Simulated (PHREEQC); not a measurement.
Part of a PHREEQC output (ion-association model, phreeqc.dat) (species under 1e-09 mol/kgw left out):

```
Initial solution 1.

-----------------------------Solution composition------------------------------

	Elements           Molality       Moles

	Cl                8.300e-02   8.300e-02
	K                 8.300e-02   8.300e-02
	N(-3)             3.600e-04   3.600e-04
	Na                4.100e-02   4.100e-02
	S(6)              4.100e-02   4.100e-02

----------------------------Description of solution----------------------------

                                       pH  =   1.670      Charge balance
                                       pe  =   4.000
    Specific Conductance (µS/cm,  25°C)  = 21876
                        Density (g/cm³)  =   1.01802
                               Volume (L)  =   0.99322
                        Activity of water  =   0.995
                 Ionic strength (mol/kgw)  =   1.682e-01
                       Mass of water (kg)  =   1.000e+00
                 Total alkalinity (eq/kg)  =  -4.064e-02
                       Temperature (°C)  =  25.00
                           Pressure (atm)  = 300.00
                  Electrical balance (eq)  =  -1.249e-16
 Percent error, 100*(Cat-|An|)/(Cat+|An|)  =  -0.00
                               Iterations  =   9
                                  Total H  = 1.110545e+02
                                  Total O  = 5.567022e+01

----------------------------Distribution of species----------------------------

                                               Log       Log       Log    mole V
   Species          Molality    Activity  Molality  Activity     Gamma  cm³/mol

   H+              2.653e-02   2.140e-02    -1.576    -1.670    -0.093      0.00
   H2O             5.551e+01   9.954e-01     1.744    -0.002     0.000     17.83
Cl            8.300e-02
   Cl-             8.300e-02   6.073e-02    -1.081    -1.217    -0.136     18.58
K             8.300e-02
   K+              7.964e-02   5.801e-02    -1.099    -1.237    -0.138     10.21
   KSO4-           3.361e-03   2.553e-03    -2.474    -2.593    -0.119     33.94
N(-3)         3.600e-04
   NH4+            3.338e-04   2.340e-04    -3.477    -3.631    -0.154     18.70
   NH4SO4-         2.621e-05   1.985e-05    -4.581    -4.702    -0.121     38.35
Na            4.100e-02
   Na+             3.962e-02   3.011e-02    -1.402    -1.521    -0.119     -0.10
   NaSO4-          1.376e-03   1.045e-03    -2.861    -2.981    -0.119     15.40
S(6)          4.100e-02
   SO4-2           2.212e-02   7.001e-03    -1.655    -2.155    -0.500     14.62
   HSO4-           1.411e-02   1.068e-02    -1.850    -1.971    -0.121     40.00
   KSO4-           3.361e-03   2.553e-03    -2.474    -2.593    -0.119     33.94
   NaSO4-          1.376e-03   1.045e-03    -2.861    -2.981    -0.119     15.40
   NH4SO4-         2.621e-05   1.985e-05    -4.581    -4.702    -0.121     38.35

------------------------------Saturation indices-------------------------------

  Phase               SI** log IAP   log K(298 K, 300 atm)

  H2(g)           -11.39    -14.64   -3.25  H2
  H2O(g)           -1.41     -0.00    1.41  H2O
  Halite           -4.35     -2.74    1.62  NaCl
  NH3(g)          -12.90    -11.24    1.66  NH3
  O2(g)           -60.32    -63.38   -3.05  O2
  Sylvite          -3.40     -2.45    0.95  KCl

**For a gas, SI = log10(fugacity). Fugacity = pressure * phi / 1 atm.
  For ideal gases, phi = 1.
```

### Question
What share of the N does its main species hold, and what mean charge does dissolved N carry?

### Answer
NH4+ holds 93 % of the N; over all its species the charge per N is 0.85.

No solid was allowed to form. Under pressure, the constants of complexes without a molar volume in the database are unreliable. Rows of some solids may be left out of the saturation table. The pe isn't typed and stays at its default of 4, so the indices of metals, sulfur and redox gases mean little. Solids without a molar volume get a wrong pressure term in the table.
